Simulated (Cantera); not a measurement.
Feed: 1 mol acetone, 2.5 mol H2O, 1.8 mol N2, held at 2400 K and 0.630 Torr.

Cantera equilibrium calculation (NASA polynomials, part measured and part estimated; ideal gas, pure solids and liquids). Candidate condensed phases: C, C6H6, C7H8, C8H18, H2O; 136 gas species. The feed counts by its element totals alone. Rates play no part.

Base state: H 0.289, H2 0.278, CO 0.243, N2 0.148, H2O 0.0276, OH 0.00528, CO2 0.00408, O 0.00368 (mole fractions); condensed: gas only.

Question: What changes in the equilibrium state with this change: acetone replaced by CH3OH?

Answer: 
```tsv
species	before	after
H	0.289	0.242
N2	0.148	0.200
H2	0.278	0.194
CO	0.243	0.0973
H2O	0.0276	0.168
O2	0.000151	0.0116
O	0.00368	0.0322
OH	0.00528	0.0386
CO2	0.00408	0.0143
NO	0.000223	0.00227
```
